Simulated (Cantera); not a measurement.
**Thermodynamics of thermal oxidation and active oxidation of silicon, feed Si + CO2 + H2**

Charge: 1 mol Si, 0.34 mol CO2, 270 mol H2.

Method: chemical equilibrium by Gibbs-energy minimisation in Cantera with the NASA 1993 tables (ideal gas, pure condensed phases). Candidate condensed phases: C, C6H6, C7H8, C8H18, H2O, Si, SiC, SiO2; 123 gas species. Each liquid is taken as pure. Mutual solubility and eutectic melting of coexisting phases are not modelled. The tables hold silica as quartz up to 1696 K and as liquid above; real silica turns to tridymite and cristobalite and melts near 1996 K. Kinetics and transport are ignored.

Map the stable condensed phases over T = 1152, 1202, 1252, 1302, 1352, 1402, 1452, 1502, 1552, 1602, 1652, 1702, 1752, 1802 °C and P in Pa = 0.10, 1.5, 22, 320, 4600, 68000, 1000000.


```
T in °C \ P in Pa
            0.10     1.5      22     320    4600   68000 1000000
   1802        A       A       A       A       B       C       C
   1752        A       A       A       A       B       C       C
   1702        A       A       A       A       C       C       C
   1652        A       A       A       A       C       C       C
   1602        A       A       A       B       C       C       C
   1552        A       A       A       B       C       C       C
   1502        A       A       A       B       C       C       C
   1452        A       A       B       B       C       C       D
   1402        A       A       B       B       C       C       D
   1352        A       B       B       C       C       C       D
   1302        A       B       B       C       C       C       D
   1252        A       B       B       C       C       D       D
   1202        B       B       C       C       C       D       D
   1152        B       B       C       C       C       D       D
```
A: gas only; B: SiC; C: Si + SiC; D: Si + SiC + SiO2.
